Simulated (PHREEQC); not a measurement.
Consider water at 25 °C with 4.4 mmol/kgw HBr and 56 mmol/kgw MgCl2. Closed to the air; pH follows from the charge balance.

The numbers come from PHREEQC with the ion-association model, wateq4f.dat.

```tsv
quantity	before	after
pH	2.45	6.53
MgOH+ (mol/kgw)	2.64e-11	3.18e-7
SI of Brucite (Mg(OH)2)	-13.64	-5.48
```

Q: What was changed between the two runs?
(A) temperature from 25 to 50 °C
(B) MgCl2 from 0.056 to 0.028 mol/kgw
(C) HBr from 0.0044 to 0.0022 mol/kgw
(D) 0.039 mol/kgw H2S added
(E) HBr left out

A: E, HBr left out

No solid was allowed to form.
